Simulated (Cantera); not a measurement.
Cantera with NASA thermochemical tables; ideal gases at 1 bar, condensed phases pure. Values are per mole of reaction as written; species without (g) are pure solids or liquids, kept so even where they would boil at 1 bar.

2 TiCl₃(g) → 2 TiCl₂ + Cl₂(g)

```csv
T (K),ΔH° (kJ),ΔS° (J/K),ΔG° (kJ),log10 K
300,47.7,-235.8,118.5,-20.63
350,?,?,?,?
375,?,?,?,?
400,50.4,-228.2,141.7,-18.50
425,?,?,?,?
450,51.6,-225.3,153.0,-17.76
475,52.2,-223.9,158.6,-17.44
500,52.9,-222.6,164.2,-17.15
525,53.5,-221.4,169.7,-16.89
550,54.1,-220.2,175.3,-16.64
```

**Question.** Some entries are withheld; supply them.

**Answer.** 
- 350, ΔH° (kJ): 49.1
- 350, ΔS° (J/K): -231.7
- 350, ΔG° (kJ): 130.2
- 350, log10 K: -19.43
- 375, ΔH° (kJ): 49.7
- 375, ΔS° (J/K): -229.9
- 375, ΔG° (kJ): 135.9
- 375, log10 K: -18.93
- 425, ΔH° (kJ): 51.0
- 425, ΔS° (J/K): -226.7
- 425, ΔG° (kJ): 147.3
- 425, log10 K: -18.11
